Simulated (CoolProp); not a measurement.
A single-stage vapour-compression cycle with the fluid: evaporating at 316.15 K (dew point), condensing at 343.15 K (bubble point), superheat 0 K, subcooling 2 K, compressor efficiency 0.7, no pressure losses. The same conditions are run with several fluids, on thermodynamics alone (safety and materials aside).

Model: reference Helmholtz-energy equation of state of each fluid (c-C4F8 (RC318): Platzer 1990; R236EA: Rui 2013; R134a: Tillner-Roth 1994; R227EA: Lemmon 2016; R124: de Vries 1995; 1-butene: Lemmon 2005), in CoolProp. The equations of Platzer and Polt are older, rougher fits.

```json
[
 {"fluid": "c-C4F8 (RC318)", "cooling COP": "6.34", "pressure ratio": "2.00", "discharge temperature (K)": "343.1", "refrigerating effect (kJ/kg)": "65.5", "volumetric capacity (kJ/m³)": "3140"},
 {"fluid": "R236EA", "cooling COP": "6.98", "pressure ratio": "2.12", "discharge temperature (K)": "343.1", "refrigerating effect (kJ/kg)": "113", "volumetric capacity (kJ/m³)": "2700"},
 {"fluid": "R134a", "cooling COP": "6.51", "pressure ratio": "1.92", "discharge temperature (K)": "350.2", "refrigerating effect (kJ/kg)": "120", "volumetric capacity (kJ/m³)": "6540"},
 {"fluid": "R227EA", "cooling COP": "6.13", "pressure ratio": "1.95", "discharge temperature (K)": "343.2", "refrigerating effect (kJ/kg)": "67.9", "volumetric capacity (kJ/m³)": "4180"},
 {"fluid": "R124", "cooling COP": "6.84", "pressure ratio": "1.96", "discharge temperature (K)": "345.6", "refrigerating effect (kJ/kg)": "105", "volumetric capacity (kJ/m³)": "4150"},
 {"fluid": "1-butene", "cooling COP": "7.15", "pressure ratio": "1.94", "discharge temperature (K)": "347.0", "refrigerating effect (kJ/kg)": "277", "volumetric capacity (kJ/m³)": "3340"}
]
```

The compression ends wet for: c-C4F8 (RC318); R236EA; R227EA.
